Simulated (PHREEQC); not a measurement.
A solution holds 15 mmol/kgw Li2SO4 and 170 mmol/kgw Sr(NO3)2, at 93 °C. Closed to the air; pH follows from the charge balance.

All values are PHREEQC results (ion-association model, phreeqc.dat), not measurements.

This is a speciation only: nothing precipitates in the calculation.

Task: Predict the ionic strength, specific conductance, density.

Result: ionic strength 0.516 mol/kgw; specific conductance 76800 µS/cm; density 0.991 g/cm³.

Task: In which forms is Sr present?

Result: Sr+2 94 %, SrSO4 5.7 % of the Sr.

Examples of supersaturated solids here: Celestite. Others may be too. Constants without temperature data keep their 25 °C values here.
